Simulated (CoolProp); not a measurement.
CHF3 (R23) at 379.04 K and 0.418 MPa flows at 13 m/s in a round tube of 10 mm bore and 15 µm roughness, fully developed (64/Re and Nu = 3.66 if laminar; Colebrook and Gnielinski if turbulent). Each further row changes one setting.

The numbers come from the reference Helmholtz-energy equation of state, Penoncello 2003 in CoolProp.

```tsv
case	Reynolds number	Darcy friction factor	pressure drop (Pa/m)	heat-transfer coefficient (W/(m² K))	mass flow (kg/h)
as stated	65800	…	1960	…	34.6
velocity 26 m/s	132000	…	…	645	69.2
diameter 20 mm	132000	0.0207	…	286	…
```

Complete the blanks.


- as stated, Darcy friction factor: 0.0246
- as stated, heat-transfer coefficient (W/(m² K)): 339
- velocity 26 m/s, Darcy friction factor: 0.0233
- velocity 26 m/s, pressure drop (Pa/m): 7410
- diameter 20 mm, pressure drop (Pa/m): 824
- diameter 20 mm, mass flow (kg/h): 138

Viscosity comes from a separate model (Shan 2000). Thermal conductivity comes from a separate model (Shan 2000).
